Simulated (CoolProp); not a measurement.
Vapour-liquid equilibrium of R134a (1) + CF3OCH3 (HFE-143m) (2) at 8.67 bar; x and y are mole fractions of (1).

Values from CoolProp's multi-fluid Helmholtz-energy mixture model, Tillner-Roth 1994 and Akasaka 2012; pair parameters Bell 2016.

Q: Give the bubble temperature and the first vapour's composition at x = 0.275, 0.575, 0.725. Is there an azeotrope?

A: x = 0.275: 37.7 °C, y = 0.303; x = 0.575: 35.9 °C, y = 0.602; x = 0.725: 35.2 °C, y = 0.744. No azeotrope shows between x = 0.05 and 0.95.

The pair parameters rest on a limited set of measurements; away from them the model extrapolates.
